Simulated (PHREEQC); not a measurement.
Consider water at 70 °C with 0.032 mol AlCl3, 0.00057 mol Ca(NO3)2 and 6.8e-05 mol NiCl2 per kg of water. Closed to the air; pH follows from the charge balance.

Model: ion-association model, wateq4f.dat, run in PHREEQC.

Task: Give the saturation index SI = log(IAP/K) of Boehmite (AlOOH), Gibbsite (Al(OH)3), Al(OH)3(a) (Al(OH)3), before anything precipitates. Which could form?

Result: Boehmite +0.39; Gibbsite +0.35; Al(OH)3(a) -1.99. Supersaturated: Boehmite, Gibbsite. (pH 2.91.)

At this temperature some constants are extrapolated from 25 °C, and those without enthalpy data are left unchanged.

A positive SI says that a solid can form, not how fast.
